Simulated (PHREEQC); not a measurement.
HF is added in steps, without added water, to 1 kg of water holding 0.033 mol/kgw CsOH, 9e-05 mol/kgw K2SiO3 and 0.00017 mol/kgw Na2CO3, at 20 °C. Oxygen alone is held at its pressure in air (log pO2 = -0.68). The system is closed to CO2. The run lets SiO2(a), Nahcolite, Natron precipitate or redissolve, and no other solid.

Base run: PHREEQC, ion-association model, wateq4f.dat. Each further column changes one thing. The table gives pH.

```csv
HF added (mol),base,Na2CO3 left out,K2SiO3 replaced by KNO3 at the same molality,Na2CO3 from 0.00017 to 0.00085 mol/kgw,no solid may form
0,12.61,12.61,12.61,12.61,12.61
0.0084,12.48,12.48,12.48,12.48,12.48
0.0147,12.36,12.36,12.35,12.35,12.36
0.0231,12.09,12.09,12.09,12.09,12.09
0.0315,11.30,11.29,11.27,11.31,11.30
0.0378,4.05,4.01,4.00,4.25,4.05
0.0462,3.56,3.55,3.54,3.63,3.56
0.0525,3.39,3.38,3.38,3.44,3.39
0.0609,3.23,3.22,3.22,3.27,3.23
0.0693,3.12,3.11,3.11,3.15,3.12
0.0756,3.05,3.05,3.05,3.08,3.05
0.084,2.98,2.97,2.97,3.00,2.98
```

wateq4f.dat counts part of the HF as a dimer, H2F2, which phreeqc.dat doesn't know; its constant is uncertain. SiF6-2 is the database's only silicon fluoride. Solids allowed in the column 'Na2CO3 left out': SiO2(a). Solids allowed in the column 'K2SiO3 replaced by KNO3 at the same molality': Nahcolite, Natron.
